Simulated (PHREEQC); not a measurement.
Part of a PHREEQC output (ion-association model, wateq4f.dat) (species under 1e-09 mol/kgw left out):

```
Initial solution 1.

-----------------------------Solution composition------------------------------

	Elements           Molality       Moles

	Ag                1.500e-01   1.500e-01
	N(5)              1.646e-01   1.646e-01
	Zn                7.300e-03   7.300e-03

----------------------------Description of solution----------------------------

                                       pH  =   5.757      Charge balance
                                       pe  =   4.000
                        Activity of water  =   0.995
                 Ionic strength (mol/kgw)  =   1.659e-01
                       Mass of water (kg)  =   1.000e+00
                 Total alkalinity (eq/kg)  =  -2.550e-18
                       Temperature (°C)  =  25.00
                  Electrical balance (eq)  =  -3.657e-17
 Percent error, 100*(Cat-|An|)/(Cat+|An|)  =  -0.00
                               Iterations  =   6
                                  Total H  = 1.110124e+02
                                  Total O  = 5.600002e+01

----------------------------Distribution of species----------------------------

                                               Log       Log       Log    mole V
   Species          Molality    Activity  Molality  Activity     Gamma  cm³/mol

   H+              2.173e-06   1.749e-06    -5.663    -5.757    -0.094      0.00
   OH-             7.884e-09   5.692e-09    -8.103    -8.245    -0.141     (0)
   H2O             5.551e+01   9.946e-01     1.744    -0.002     0.000     18.07
Ag            1.500e-01
   Ag+             1.440e-01   1.086e-01    -0.842    -0.964    -0.122     (0)
   AgNO3           6.045e-03   6.280e-03    -2.219    -2.202     0.017     (0)
   AgOH            5.946e-08   6.177e-08    -7.226    -7.209     0.017     (0)
N(5)          1.646e-01
   NO3-            1.586e-01   1.127e-01    -0.800    -0.948    -0.148     (0)
   AgNO3           6.045e-03   6.280e-03    -2.219    -2.202     0.017     (0)
Zn            7.300e-03
   Zn+2            7.298e-03   2.525e-03    -2.137    -2.598    -0.461     (0)
   ZnOH+           2.086e-06   1.574e-06    -5.681    -5.803    -0.122     (0)
   Zn(OH)2         9.893e-09   1.028e-08    -8.005    -7.988     0.017     (0)

------------------------------Saturation indices-------------------------------

  Phase               SI** log IAP   log K(298 K,   1 atm)

  Ag2O             -3.00      9.58   12.58  Ag2O
  AgMetal           8.55     -4.96  -13.51  Ag
  H2(g)           -19.51    -22.66   -3.15  H2
  H2O(g)           -1.51     -0.00    1.51  H2O
  O2(g)           -44.16    -47.06   -2.89  O2
  Zincite(c)       -2.23      8.91   11.14  ZnO
  Zn(NO3)2:6H2O    -7.95     -4.51    3.44  Zn(NO3)2:6H2O
  Zn(OH)2-a        -3.54      8.91   12.45  Zn(OH)2
  Zn(OH)2-b        -2.84      8.91   11.75  Zn(OH)2
  Zn(OH)2-c        -3.29      8.91   12.20  Zn(OH)2
  Zn(OH)2-e        -2.59      8.91   11.50  Zn(OH)2
  Zn(OH)2-g        -2.80      8.91   11.71  Zn(OH)2
  ZnMetal         -36.35    -10.60   25.76  Zn
  ZnO(a)           -2.40      8.91   11.31  ZnO

**For a gas, SI = log10(fugacity). Fugacity = pressure * phi / 1 atm.
  For ideal gases, phi = 1.
```

**Question.** What share of the Ag does its main species hold, and what mean charge does dissolved Ag carry?

**Answer.** Ag+ holds 96 % of the Ag; over all its species the charge per Ag is 0.96.

No solid was allowed to form. Rows of some solids may be left out of the saturation table. The pe isn't typed and stays at its default of 4, so the indices of metals, sulfur and redox gases mean little.
